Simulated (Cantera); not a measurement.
Feed: 1 mol TiN, 6.2 mol Cl2, 29 mol N2, equilibrated at 2075 K and 750 Torr.

Cantera equilibrium calculation (NASA polynomials, part measured and part estimated; ideal gas, pure solids and liquids). Candidate condensed phases: Ti, TiCl2, TiCl3, TiCl4, TiN; 9 gas species. Kinetics and transport are ignored.

Base state: N2 0.779, Cl 0.165, Cl2 0.0289, TiCl4 0.0249, TiCl3 0.00149 (mole fractions); condensed: gas only.

### Question
What changes in the equilibrium state with this change: temperature from 2075 K to 825 K?

### Answer
```csv
species,before,after
N2,0.779,0.850
Cl2,0.0289,0.121
TiCl4,0.0249,0.0288
Cl,0.165,5.71e-6
TiCl3,0.00149,<1e-9
```

### Question
What changes in the equilibrium state with this change: temperature from 2075 K to 973.15 K?

### Answer
| species | before | after |
|---|---|---|
| N2 | 0.779 | 0.850 |
| Cl2 | 0.0289 | 0.121 |
| TiCl4 | 0.0249 | 0.0288 |
| Cl | 0.165 | 8.95e-5 |
| TiCl3 | 0.00149 | <1e-9 |
